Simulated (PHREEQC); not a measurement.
Part of a PHREEQC output (ion-association model, wateq4f.dat) (species under 1e-09 mol/kgw left out):

```
Initial solution 1.

-----------------------------Solution composition------------------------------

	Elements           Molality       Moles

	Ca                8.803e-03   8.803e-03
	Cl                1.210e-02   1.210e-02
	K                 1.182e-03   1.182e-03
	Li                2.774e-04   2.774e-04
	Mg                5.277e-05   5.277e-05
	Na                1.652e-02   1.652e-02
	S(6)              1.221e-02   1.221e-02

----------------------------Description of solution----------------------------

                                       pH  =   3.760
                                       pe  =   9.600
                        Activity of water  =   0.999
                 Ionic strength (mol/kgw)  =   4.601e-02
                       Mass of water (kg)  =   1.000e+00
                 Total alkalinity (eq/kg)  =  -2.944e-04
                       Temperature (°C)  =  25.00
                  Electrical balance (eq)  =  -5.273e-04
 Percent error, 100*(Cat-|An|)/(Cat+|An|)  =  -0.86
                               Iterations  =   4
                                  Total H  = 1.110127e+02
                                  Total O  = 5.555505e+01

----------------------------Distribution of species----------------------------

                                               Log       Log       Log    mole V
   Species          Molality    Activity  Molality  Activity     Gamma  cm³/mol

   H+              2.027e-04   1.738e-04    -3.693    -3.760    -0.067      0.00
   H2O             5.551e+01   9.992e-01     1.744    -0.000     0.000     18.07
Ca            8.803e-03
   Ca+2            6.232e-03   3.010e-03    -2.205    -2.521    -0.316     (0)
   CaSO4           2.568e-03   2.596e-03    -2.590    -2.586     0.005     (0)
   CaHSO4+         3.199e-06   2.643e-06    -5.495    -5.578    -0.083     (0)
Cl            1.210e-02
   Cl-             1.210e-02   9.903e-03    -1.917    -2.004    -0.087     (0)
K             1.182e-03
   K+              1.148e-03   9.391e-04    -2.940    -3.027    -0.087     (0)
   KSO4-           3.423e-05   2.852e-05    -4.466    -4.545    -0.079     (0)
Li            2.774e-04
   Li+             2.722e-04   2.280e-04    -3.565    -3.642    -0.077     (0)
   LiSO4-          5.182e-06   4.301e-06    -5.285    -5.366    -0.081     (0)
Mg            5.277e-05
   Mg+2            3.529e-05   1.744e-05    -4.452    -4.758    -0.306     (0)
   MgSO4           1.748e-05   1.767e-05    -4.757    -4.753     0.005     (0)
Na            1.652e-02
   Na+             1.618e-02   1.340e-02    -1.791    -1.873    -0.082     (0)
   NaSO4-          3.483e-04   2.902e-04    -3.458    -3.537    -0.079     (0)
S(6)          1.221e-02
   SO4-2           9.143e-03   4.322e-03    -2.039    -2.364    -0.325     (0)
   CaSO4           2.568e-03   2.596e-03    -2.590    -2.586     0.005     (0)
   NaSO4-          3.483e-04   2.902e-04    -3.458    -3.537    -0.079     (0)
   HSO4-           8.841e-05   7.302e-05    -4.053    -4.137    -0.083     (0)
   KSO4-           3.423e-05   2.852e-05    -4.466    -4.545    -0.079     (0)
   MgSO4           1.748e-05   1.767e-05    -4.757    -4.753     0.005     (0)
   LiSO4-          5.182e-06   4.301e-06    -5.285    -5.366    -0.081     (0)
   CaHSO4+         3.199e-06   2.643e-06    -5.495    -5.578    -0.083     (0)

------------------------------Saturation indices-------------------------------

  Phase               SI** log IAP   log K(298 K,   1 atm)

  Brucite         -14.08      2.76   16.84  Mg(OH)2
  Epsomite         -4.99     -7.13   -2.14  MgSO4:7H2O
  Gypsum           -0.31     -4.89   -4.58  CaSO4:2H2O
  H2(g)           -26.72    -29.87   -3.15  H2
  H2O(g)           -1.51     -0.00    1.51  H2O
  Halite           -5.46     -3.88    1.58  NaCl
  Mirabilite       -5.00     -6.11   -1.11  Na2SO4:10H2O
  O2(g)           -29.75    -32.64   -2.89  O2
  Portlandite     -17.80      5.00   22.80  Ca(OH)2
  Thenardite       -5.93     -6.11   -0.18  Na2SO4

**For a gas, SI = log10(fugacity). Fugacity = pressure * phi / 1 atm.
  For ideal gases, phi = 1.
```

### Question
What share of the Na does its main species hold, and what mean charge does dissolved Na carry?

### Answer
Na+ holds 98 % of the Na; over all its species the charge per Na is 0.96.

Precipitation was switched off in this run. Species that the database lacks are ignored. Rows of some solids may be left out of the saturation table.
